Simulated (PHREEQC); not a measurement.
Synthetic water in mmol/kgw, 20 °C, pH 7.83, pe 11.3:

| constituent | mmol/kgw |
|---|---|
| Na | 55.9 |
| K | 0.385 |
| Ca | 11.2 |
| Mg | 1 |
| Cl | 51.5 |
| S(6) | 14.2 |
| Alkalinity (meq/kgw) | 0.0773 |
| N(5) | 2.42 |
| F | 0.177 |
| Li | 0.0973 |
| Ba | 0.02 |
| Br | 0.681 |
| Cd | 0.899 |

Valence states are taken as typed.

Equilibrium calculation in PHREEQC: ion-association model, wateq4f.dat.

```json
{
  "ionic_strength": "0.0955 mol/kgw",
  "charge_balance_error": "-0.4 %"
}
```

```
species  molality  activity   log γ
-------  --------  --------  ------
Na+        0.0549    0.0432  -0.104
Cl-        0.0509    0.0392  -0.114
SO4-2      0.0103   0.00391  -0.419
Ca+2      0.00868   0.00346  -0.399
CaSO4     0.00252   0.00257   0.010
NO3-      0.00242   0.00184  -0.120
NaSO4-    0.00103  0.000819  -0.101
Mg+2     0.000751  0.000312  -0.382
Br-      0.000671  0.000527  -0.105
CdCl+    0.000452  0.000355  -0.105
```

This is a speciation only: nothing precipitates in the calculation. The solution is supersaturated, for example in Barite, Otavite, so a real one may precipitate; this is no full list.
